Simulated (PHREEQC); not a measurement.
A made-up water analysis in mmol/kgw, 5.6 °C, pH 3.88, pe 8.1: Na 9.51; K 1.55; Ca 0.461; Mg 0.542; Cl 1.66; S(6) 10.4; Al 3.98; Mn(2) 0.033; Pb 0.0106; Fe(3) 0.00201.

Cl is adjusted to close the charge balance.
Valence states are taken as typed.

Computed with PHREEQC (ion-association model, phreeqc.dat).

**Question.** Give the saturation index SI = log(IAP/K) of Jarosite-K (KFe3(SO4)2(OH)6), Goethite (FeOOH), before anything precipitates. Which could form?

**Answer.** Jarosite-K +0.32; Goethite +4.30. Supersaturated: Jarosite-K, Goethite. (pH 3.88.)

At this temperature some constants are extrapolated from 25 °C, and those without enthalpy data are left unchanged.
